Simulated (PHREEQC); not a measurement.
Predominance of Ag at 40 °C: total Ag 0.0002 mol/kgw, in an inert sodium salt; pH is set by adding NaOH or an inert acid, and the ionic strength runs from 0.0018 to 0.45 mol/kgw over the map. No CO2 enters from the air. The second axis is pe, inside the stability field of water, with full redox equilibrium. Solids allowed: Ag2O, AgMetal. Others were left out.  Each point names the form that holds most of the Ag.

All values are PHREEQC results (ion-association model, wateq4f.dat), not measurements.

Task: Which form predominates at each of these points? (1) pH 8, pe 2 (Eh 0.12 V); (2) pH 11, pe -7 (Eh -0.43 V); (3) pH 1, pe 13 (Eh 0.81 V); (4) pH 2, pe 12 (Eh 0.75 V).

Result: (1) AgMetal (solid); (2) AgMetal (solid); (3) Ag+; (4) Ag+.

Phases and species missing from the database can't appear, and slow reactions may keep a real system off this map. Constants without temperature data keep their 25 °C values here.
